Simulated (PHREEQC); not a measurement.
Dissolve 0.00064 mol/kgw KOH and 0.0015 mol/kgw NaAlO2 at 25 °C. Closed to the air; pH follows from the charge balance.

Equilibrium calculation in PHREEQC: ion-association model, phreeqc.dat.

Problem. Give the saturation index SI = log(IAP/K) of Al(OH)3(a) (Al(OH)3), Gibbsite (Al(OH)3), before anything precipitates. Which could form?

Solution. Al(OH)3(a) -1.76; Gibbsite +0.93. Supersaturated: Gibbsite. (pH 10.78.)

A positive SI says that a solid can form, not how fast.
